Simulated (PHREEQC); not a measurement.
PHREEQC input (ion-association model, phreeqc.dat):

```
SOLUTION 1
  temp 25
  units mol/kgw
  pH 7 charge
  F 0.4558
  N(-3) 0.0079
  P 0.041
END
```

Output (species under 1e-10 mol/kgw left out):

```
Initial solution 1.

-----------------------------Solution composition------------------------------

	Elements           Molality       Moles

	F                 4.558e-01   4.558e-01
	N(-3)             7.900e-03   7.900e-03
	P                 4.100e-02   4.100e-02

----------------------------Description of solution----------------------------

                                       pH  =   1.558      Charge balance
                                       pe  =   4.000
    Specific Conductance (µS/cm,  25°C)  = 11232
                        Density (g/cm³)  =   1.00284
                               Volume (L)  =   1.01040
                        Activity of water  =   0.991
                 Ionic strength (mol/kgw)  =   3.996e-02
                       Mass of water (kg)  =   1.000e+00
                 Total alkalinity (eq/kg)  =  -4.889e-01
                       Temperature (°C)  =  25.00
                  Electrical balance (eq)  =  -8.793e-11
 Percent error, 100*(Cat-|An|)/(Cat+|An|)  =  -0.00
                               Iterations  =   9
                                  Total H  = 1.116149e+02
                                  Total O  = 5.567022e+01

----------------------------Distribution of species----------------------------

                                               Log       Log       Log    mole V
   Species          Molality    Activity  Molality  Activity     Gamma  cm³/mol

   H+              3.206e-02   2.767e-02    -1.494    -1.558    -0.064      0.00
   H2O             5.551e+01   9.912e-01     1.744    -0.004     0.000     18.07
F             4.558e-01
   HF              4.065e-01   4.103e-01    -0.391    -0.387     0.004     12.50
   HF2-            1.866e-02   1.557e-02    -1.729    -1.808    -0.079     22.22
   F-              1.197e-02   9.888e-03    -1.922    -2.005    -0.083     -1.16
N(-3)         7.900e-03
   NH4+            7.900e-03   6.457e-03    -2.102    -2.190    -0.088     18.10
   NH3             1.318e-10   1.330e-10    -9.880    -9.876     0.004     24.42
P             4.100e-02
   H3PO4           3.167e-02   3.196e-02    -1.499    -1.495     0.004     47.41
   H2PO4-          9.332e-03   7.847e-03    -2.030    -2.105    -0.075     33.41
   HPO4-2          3.571e-08   1.761e-08    -7.447    -7.754    -0.307      7.35

------------------------------Saturation indices-------------------------------

  Phase               SI** log IAP   log K(298 K,   1 atm)

  H2(g)           -11.17    -14.27   -3.10  H2
  H2O(g)           -1.51     -0.00    1.50  H2O
  NH3(g)          -11.67     -9.88    1.80  NH3
  O2(g)           -60.96    -63.86   -2.89  O2

**For a gas, SI = log10(fugacity). Fugacity = pressure * phi / 1 atm.
  For ideal gases, phi = 1.
```

No solid was allowed to form. Species that the database lacks are ignored. Rows of some solids may be left out of the saturation table. The pe isn't typed and stays at its default of 4, so the indices of metals, sulfur and redox gases mean little. The printed conductance leaves out ions that have no diffusion coefficient in the database.
